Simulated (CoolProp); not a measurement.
The fluid at 423.16 K and 3.95 MPa is throttled through a valve to 2.41 MPa with no heat exchange. The same conditions are run with several fluids, on thermodynamics alone (safety and materials aside).

The numbers come from the reference Helmholtz-energy equation of state of each fluid (R1233zd(E): Akasaka 2022; n-pentane: Thol 2019; ethanol: Schroeder 2014; dimethyl carbonate: Zhou 2011; n-dodecane: Lemmon 2004) in CoolProp.

```tsv
fluid	temperature change (K)	final phase	final density (kg/m³)
R1233zd(E)	-7.4	two-phase, vapour fraction 0.094	604
n-pentane	-0.6	liquid	468
ethanol	+0.0	liquid	653
dimethyl carbonate	+0.2	liquid	887
n-dodecane	+0.4	liquid	654
```
